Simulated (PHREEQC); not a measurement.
PHREEQC input (ion-association model with the Davies equation for every ion, phreeqc.dat):

```
SOLUTION 1
  temp 18
  units mol/kgw
  pH 7 charge
  S(6) 1.8
  Cl 0.74
  Mn(2) 0.28
  Li 0.18
END
```

Output (species under 1e-12 mol/kgw left out):

```
Initial solution 1.

-----------------------------Solution composition------------------------------

	Elements           Molality       Moles

	Cl                7.400e-01   7.400e-01
	Li                1.800e-01   1.800e-01
	Mn(2)             2.800e-01   2.800e-01
	S(6)              1.800e+00   1.800e+00

----------------------------Description of solution----------------------------

                                       pH  =  -0.322      Charge balance
                                       pe  =   4.000
    Specific Conductance (µS/cm,  18°C)  = 340971
                        Density (g/cm³)  =   1.12387
                               Volume (L)  =   1.08501
                        Activity of water  =   0.922
                 Ionic strength (mol/kgw)  =   2.329e+00
                       Mass of water (kg)  =   1.000e+00
                 Total alkalinity (eq/kg)  =  -3.600e+00
                       Temperature (°C)  =  18.00
                  Electrical balance (eq)  =  -5.314e-12
 Percent error, 100*(Cat-|An|)/(Cat+|An|)  =  -0.00
                               Iterations  =  13
                                  Total H  = 1.146124e+02
                                  Total O  = 6.270622e+01

----------------------------Distribution of species----------------------------

                                               Log       Log       Log    mole V
   Species          Molality    Activity  Molality  Activity     Gamma  cm³/mol

   H+              1.880e+00   2.098e+00     0.274     0.322     0.048      0.00
   H2O             5.551e+01   9.218e-01     1.744    -0.035     0.000     18.04
Cl            7.400e-01
   Cl-             5.314e-01   5.930e-01    -0.275    -0.227     0.048     19.12
   MnCl+           1.424e-01   1.589e-01    -0.846    -0.799     0.048     -4.70
   MnCl2           2.406e-02   4.114e-02    -1.619    -1.386     0.233     95.41
   MnCl3-          6.021e-03   6.719e-03    -2.220    -2.173     0.048     50.22
H(0)          3.917e-11
   H2              1.958e-11   3.348e-11   -10.708   -10.475     0.233     28.61
Li            1.800e-01
   Li+             1.718e-01   1.917e-01    -0.765    -0.717     0.048     -0.09
   LiSO4-          8.183e-03   9.131e-03    -2.087    -2.039     0.048     (0)
Mn(2)         2.800e-01
   MnCl+           1.424e-01   1.589e-01    -0.846    -0.799     0.048     -4.70
   MnSO4           6.511e-02   1.113e-01    -1.186    -0.953     0.233     25.97
   Mn+2            4.241e-02   6.578e-02    -1.373    -1.182     0.191    -15.23
   MnCl2           2.406e-02   4.114e-02    -1.619    -1.386     0.233     95.41
   MnCl3-          6.021e-03   6.719e-03    -2.220    -2.173     0.048     50.22
S(6)          1.800e+00
   HSO4-           1.720e+00   1.919e+00     0.235     0.283     0.048     40.91
   MnSO4           6.511e-02   1.113e-01    -1.186    -0.953     0.233     25.97
   LiSO4-          8.183e-03   9.131e-03    -2.087    -2.039     0.048     (0)
   SO4-2           7.035e-03   1.091e-02    -2.153    -1.962     0.191     18.75

------------------------------Saturation indices-------------------------------

  Phase               SI** log IAP   log K(291 K,   1 atm)

  H2(g)            -7.39    -10.48   -3.08  H2
  H2O(g)           -1.72     -0.04    1.69  H2O
  Hausmannite     -61.07      1.74   62.80  Mn3O4
  Manganite       -23.56      1.78   25.34  MnOOH
  O2(g)           -70.98    -73.81   -2.84  O2
  Pyrochroite     -17.10     -1.90   15.20  Mn(OH)2
  Pyrolusite      -37.10      5.42   42.53  MnO2:H2O

**For a gas, SI = log10(fugacity). Fugacity = pressure * phi / 1 atm.
  For ideal gases, phi = 1.
```

Precipitation was switched off in this run. Caution: at this ionic strength the ion-association model is outside its range; a Pitzer model would be the better tool where its parameters exist. Rows of some solids may be left out of the saturation table. The pe isn't typed and stays at its default of 4, so the indices of metals, sulfur and redox gases mean little. The printed conductance leaves out ions that have no diffusion coefficient in the database. Solids whose constants lack an enthalpy keep their 25 °C log K in the table.
